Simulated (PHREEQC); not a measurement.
Part of a PHREEQC output (ion-association model, wateq4f.dat) (species under 1e-09 mol/kgw left out):

```
Initial solution 1.

-----------------------------Solution composition------------------------------

	Elements           Molality       Moles

	Cl                1.641e-01   1.641e-01
	Cu(2)             1.200e-02   1.200e-02
	Na                1.300e-04   1.300e-04
	Ni                1.200e-02   1.200e-02
	S(6)              1.200e-02   1.200e-02

----------------------------Description of solution----------------------------

                                       pH  =   0.981      Charge balance
                                       pe  =   4.000
                        Activity of water  =   0.994
                 Ionic strength (mol/kgw)  =   1.964e-01
                       Mass of water (kg)  =   1.000e+00
                 Total alkalinity (eq/kg)  =  -1.400e-01
                       Temperature (°C)  =  25.00
                  Electrical balance (eq)  =   1.197e-16
 Percent error, 100*(Cat-|An|)/(Cat+|An|)  =   0.00
                               Iterations  =   8
                                  Total H  = 1.111524e+02
                                  Total O  = 5.555422e+01

----------------------------Distribution of species----------------------------

                                               Log       Log       Log    mole V
   Species          Molality    Activity  Molality  Activity     Gamma  cm³/mol

   H+              1.310e-01   1.046e-01    -0.883    -0.981    -0.098      0.00
   H2O             5.551e+01   9.944e-01     1.744    -0.002     0.000     18.07
Cl            1.641e-01
   Cl-             1.607e-01   1.146e-01    -0.794    -0.941    -0.147     (0)
   CuCl+           1.424e-03   1.025e-03    -2.846    -2.989    -0.143     (0)
   NiCl+           1.207e-03   9.021e-04    -2.918    -3.045    -0.127     (0)
   NiCl2           3.587e-04   3.753e-04    -3.445    -3.426     0.020     (0)
   CuCl2           6.028e-05   6.307e-05    -4.220    -4.200     0.020     (0)
   CuCl3-          3.563e-08   2.564e-08    -7.448    -7.591    -0.143     (0)
Cu(2)         1.200e-02
   Cu+2            1.010e-02   3.323e-03    -1.996    -2.478    -0.483     (0)
   CuCl+           1.424e-03   1.025e-03    -2.846    -2.989    -0.143     (0)
   CuSO4           4.194e-04   4.388e-04    -3.377    -3.358     0.020     (0)
   CuCl2           6.028e-05   6.307e-05    -4.220    -4.200     0.020     (0)
   CuCl3-          3.563e-08   2.564e-08    -7.448    -7.591    -0.143     (0)
Na            1.300e-04
   Na+             1.296e-04   9.648e-05    -3.887    -4.016    -0.128     (0)
   NaSO4-          4.185e-07   3.127e-07    -6.378    -6.505    -0.127     (0)
Ni            1.200e-02
   Ni+2            1.006e-02   3.134e-03    -1.998    -2.504    -0.506     (0)
   NiCl+           1.207e-03   9.021e-04    -2.918    -3.045    -0.127     (0)
   NiSO4           3.778e-04   3.953e-04    -3.423    -3.403     0.020     (0)
   NiCl2           3.587e-04   3.753e-04    -3.445    -3.426     0.020     (0)
   Ni(SO4)2-2      4.405e-08   1.373e-08    -7.356    -7.862    -0.506     (0)
S(6)          1.200e-02
   HSO4-           9.005e-03   6.575e-03    -2.046    -2.182    -0.137     (0)
   SO4-2           2.197e-03   6.468e-04    -2.658    -3.189    -0.531     (0)
   CuSO4           4.194e-04   4.388e-04    -3.377    -3.358     0.020     (0)
   NiSO4           3.778e-04   3.953e-04    -3.423    -3.403     0.020     (0)
   NaSO4-          4.185e-07   3.127e-07    -6.378    -6.505    -0.127     (0)
   Ni(SO4)2-2      4.405e-08   1.373e-08    -7.356    -7.862    -0.506     (0)

------------------------------Saturation indices-------------------------------

  Phase               SI** log IAP   log K(298 K,   1 atm)

  Antlerite       -15.00     -6.71    8.29  Cu3(OH)4SO4
  Atacamite       -10.30     -2.96    7.34  Cu2(OH)3Cl
  Brochantite     -22.57     -7.23   15.34  Cu4(OH)6SO4
  Bunsenite       -13.00     -0.55   12.45  NiO
  Chalcanthite     -3.04     -5.68   -2.64  CuSO4:5H2O
  Cu(OH)2          -9.16     -0.52    8.64  Cu(OH)2
  CuOCuSO4        -17.72     -6.19   11.53  CuO:CuSO4
  CuSO4            -8.68     -5.67    3.01  CuSO4
  H2(g)            -9.96    -13.11   -3.15  H2
  H2O(g)           -1.51     -0.00    1.51  H2O
  Halite           -6.54     -4.96    1.58  NaCl
  Langite         -24.03     -7.24   16.79  Cu4(OH)6SO4:H2O
  Melanothallite   -8.09     -4.36    3.73  CuCl2
  Mirabilite      -10.13    -11.24   -1.11  Na2SO4:10H2O
  Morenosite       -3.35     -5.71   -2.36  NiSO4:7H2O
  Ni(OH)2         -11.35     -0.55   10.80  Ni(OH)2
  Ni4(OH)6SO4     -39.34     -7.34   32.00  Ni4(OH)6SO4
  O2(g)           -63.27    -66.16   -2.89  O2
  Retgersite       -3.67     -5.71   -2.04  NiSO4:6H2O
  Tenorite         -8.14     -0.52    7.62  CuO
  Thenardite      -11.04    -11.22   -0.18  Na2SO4

**For a gas, SI = log10(fugacity). Fugacity = pressure * phi / 1 atm.
  For ideal gases, phi = 1.
```

What share of the S does its main species hold, and what mean charge does dissolved S carry?

HSO4- holds 75 % of the S; over all its species the charge per S is -1.12.

Precipitation was switched off in this run. Species that the database lacks are ignored. Rows of some solids may be left out of the saturation table. The pe isn't typed and stays at its default of 4, so the indices of metals, sulfur and redox gases mean little.
